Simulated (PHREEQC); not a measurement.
PHREEQC input (ion-association model, wateq4f.dat):

```
SOLUTION_MASTER_SPECIES
  Tma  Tma+  0  Tma  74.145  # tetramethylammonium, taken as a free cation
SOLUTION_SPECIES
  Tma+ = Tma+
    -log_k 0
    -gamma 4.0 0
SOLUTION 1
  temp 25
  units mol/kgw
  pH 7 charge
  Si 0.0035
  Na 0.007
SOLUTION 2
  temp 25
  units mol/kgw
  pH 7 charge
  Tma 0.00226
  C(4) 0.00036
  Cl 0.00046
END
SELECTED_OUTPUT 1
  -reset false
  -pH true
  -pe true
  -ionic_strength true
  -water true
  -totals C Cl Na Si Tma C(-4) C(4)
  -molalities H+ CO3-2 Cl- Na+ H4SiO4 H3SiO4- H2SiO4-2 CO2 HCO3- NaCO3-
    NaHCO3 O2 OH- Tma+
  -saturation_indices Chalcedony Halite Nahcolite Natron
PRINT
  -reset false
MIX 1
  1 1
  2 0
EQUILIBRIUM_PHASES 1
  O2(g) -0.68 10
END
# ... the last block is repeated for the other 20 points of share of solution B
```

Selected output (columns that matter, 21 of 21 rows; share of solution B added in front):

```
share of solution B	pH	mu	C	Cl	Na	Si	Tma	m_H+	m_CO3-2	m_Cl-	si_Chalcedony	si_Halite	si_Nahcolite	si_Natron
0	11.501	0.007093	0	0	0.007	0.0035	0	3.4143e-12	0	0	-0.6329	-1000	-1000	-1000
0.05	11.487	0.0068627	1.8e-05	2.3e-05	0.00665	0.003325	0.000113	3.5214e-12	1.5761e-05	2.3e-05	-0.6406	-8.4736	-7.775	-8.0695
0.1	11.473	0.0066328	3.6e-05	4.6e-05	0.0063	0.00315	0.000226	3.6362e-12	3.1584e-05	4.6e-05	-0.649	-8.195	-7.4796	-7.8114
0.15	11.458	0.0064035	5.4e-05	6.9e-05	0.00595	0.002975	0.000339	3.7596e-12	4.7462e-05	6.9e-05	-0.6582	-8.0426	-7.3098	-7.681
0.2	11.442	0.0061747	7.2e-05	9.2e-05	0.0056	0.0028	0.000452	3.8925e-12	6.3392e-05	9.2e-05	-0.6683	-7.9429	-7.1921	-7.6047
0.25	11.426	0.0059464	9e-05	0.000115	0.00525	0.002625	0.000565	4.0363e-12	7.9364e-05	0.000115	-0.6794	-7.8729	-7.1035	-7.5598
0.3	11.409	0.0057186	0.000108	0.000138	0.0049	0.00245	0.000678	4.1922e-12	9.5372e-05	0.000138	-0.6918	-7.8225	-7.0338	-7.5365
0.35	11.391	0.0054912	0.000126	0.000161	0.00455	0.002275	0.000791	4.3619e-12	0.0001114	0.000161	-0.7056	-7.7866	-6.9779	-7.5299
0.4	11.373	0.0052644	0.000144	0.000184	0.0042	0.0021	0.000904	4.5474e-12	0.00012745	0.000184	-0.7212	-7.7622	-6.9326	-7.5374
0.45	11.353	0.005038	0.000162	0.000207	0.00385	0.001925	0.001017	4.7508e-12	0.00014349	0.000207	-0.7389	-7.7476	-6.8962	-7.5578
0.5	11.333	0.0048121	0.00018	0.00023	0.0035	0.00175	0.00113	4.9751e-12	0.00015951	0.00023	-0.7592	-7.7419	-6.8679	-7.5908
0.55	11.311	0.0045866	0.000198	0.000253	0.00315	0.001575	0.001243	5.2236e-12	0.00017548	0.000253	-0.7828	-7.745	-6.8472	-7.6371
0.6	11.288	0.0043615	0.000216	0.000276	0.0028	0.0014	0.001356	5.5005e-12	0.00019137	0.000276	-0.8105	-7.757	-6.8343	-7.6977
0.65	11.263	0.0041367	0.000234	0.000299	0.00245	0.001225	0.001469	5.811e-12	0.00020714	0.000299	-0.8437	-7.7789	-6.83	-7.7752
0.7	11.237	0.0039124	0.000252	0.000322	0.0021	0.00105	0.001582	6.1618e-12	0.00022276	0.000322	-0.8843	-7.8122	-6.8357	-7.8733
0.75	11.209	0.0036883	0.00027	0.000345	0.00175	0.000875	0.001695	6.5613e-12	0.00023815	0.000345	-0.9354	-7.8599	-6.8543	-7.9982
0.8	11.179	0.0034643	0.000288	0.000368	0.0014	0.0007	0.001808	7.0207e-12	0.00025324	0.000368	-1.0022	-7.9273	-6.8906	-8.1608
0.85	11.147	0.0032405	0.000306	0.000391	0.00105	0.000525	0.001921	7.5546e-12	0.00026792	0.000391	-1.0947	-8.0243	-6.9545	-8.3815
0.9	11.111	0.0030166	0.000324	0.000414	0.0007	0.00035	0.002034	8.1831e-12	0.00028206	0.000414	-1.2357	-8.1739	-7.0687	-8.7064
0.95	11.072	0.0027925	0.000342	0.000437	0.00035	0.000175	0.002147	8.9346e-12	0.00029547	0.000437	-1.4984	-8.4497	-7.3063	-9.2831
1	11.029	0.0025679	0.00036	0.00046	0	0	0.00226	9.8501e-12	0.00030787	0.00046	-1000	-1000	-1000	-1000
```

(CH3)4N+ isn't in the database: it is added as a free cation with an ion size of 4 Å.
